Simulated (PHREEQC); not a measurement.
Part of a PHREEQC output (ion-association model, wateq4f.dat) (species under 1e-09 mol/kgw left out):

```
Initial solution 1.

-----------------------------Solution composition------------------------------

	Elements           Molality       Moles

	Cl                9.900e-02   9.900e-02
	N(-3)             7.500e-03   7.500e-03
	S(-2)             7.500e-03   7.500e-03
	Tma               9.900e-02   9.900e-02

----------------------------Description of solution----------------------------

                                       pH  =   8.081      Charge balance
                                       pe  =   4.000
                        Activity of water  =   0.996
                 Ionic strength (mol/kgw)  =   1.061e-01
                       Mass of water (kg)  =   1.000e+00
                 Total alkalinity (eq/kg)  =   7.500e-03
                       Temperature (°C)  =  25.00
                  Electrical balance (eq)  =  -2.962e-13
 Percent error, 100*(Cat-|An|)/(Cat+|An|)  =  -0.00
                               Iterations  =   5
                                  Total H  = 1.110499e+02
                                  Total O  = 5.550622e+01

----------------------------Distribution of species----------------------------

                                               Log       Log       Log    mole V
   Species          Molality    Activity  Molality  Activity     Gamma  cm³/mol

   OH-             1.586e-06   1.201e-06    -5.800    -5.920    -0.121     (0)
   H+              1.009e-08   8.305e-09    -7.996    -8.081    -0.085      0.00
   H2O             5.551e+01   9.964e-01     1.744    -0.002     0.000     18.07
Cl            9.900e-02
   Cl-             9.900e-02   7.522e-02    -1.004    -1.124    -0.119     (0)
N(-3)         7.500e-03
   NH4+            7.120e-03   5.539e-03    -2.148    -2.257    -0.109     (0)
   NH3             3.800e-04   3.800e-04    -3.420    -3.420     0.000     (0)
S(-2)         7.500e-03
   HS-             7.118e-03   5.389e-03    -2.148    -2.269    -0.121     (0)
   H2S             3.818e-04   3.913e-04    -3.418    -3.408     0.011     (0)
   S-2             2.124e-07   7.837e-08    -6.673    -7.106    -0.433     (0)
Tma           9.900e-02
   Tma+            9.900e-02   7.573e-02    -1.004    -1.121    -0.116     (0)

------------------------------Saturation indices-------------------------------

  Phase               SI** log IAP   log K(298 K,   1 atm)

  H2(g)           -24.16    -27.31   -3.15  H2
  H2O(g)           -1.51     -0.00    1.51  H2O
  H2S(g)           -2.41     -3.41   -1.00  H2S
  NH3(g)           -5.19     -3.42    1.77  NH3
  O2(g)           -34.87    -37.76   -2.89  O2
  Sulfur           15.92      0.89  -15.03  S

**For a gas, SI = log10(fugacity). Fugacity = pressure * phi / 1 atm.
  For ideal gases, phi = 1.
```

Problem. What share of the N does its main species hold, and what mean charge does dissolved N carry?

Solution. NH4+ holds 95 % of the N; over all its species the charge per N is 0.95.

Precipitation was switched off in this run. Species that the database lacks are ignored. (CH3)4N+ isn't in the database: it is added as a free cation with an ion size of 4 Å. The polysulfide entries of wateq4f.dat were taken out for this run. Rows of some solids may be left out of the saturation table. The pe isn't typed and stays at its default of 4, so the indices of metals, sulfur and redox gases mean little.
